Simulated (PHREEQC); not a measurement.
A solution holds 0.0013 mol/kgw HF, 0.027 mol/kgw NaF, 8.9e-05 mol/kgw H4SiO4 and 0.0018 mol/kgw H3PO4, at 25 °C. Closed to the air; pH follows from the charge balance.

The numbers come from PHREEQC with the ion-association model, phreeqc.dat.

Task: Give the saturation index SI = log(IAP/K) of SiO2(a) (SiO2), Chalcedony (SiO2), before anything precipitates. Which could form?

Result: SiO2(a) -5.26; Chalcedony -4.42. All of them are undersaturated. (pH 4.11.)

SiF6-2 is the database's only silicon fluoride.

A positive SI says that a solid can form, not how fast.
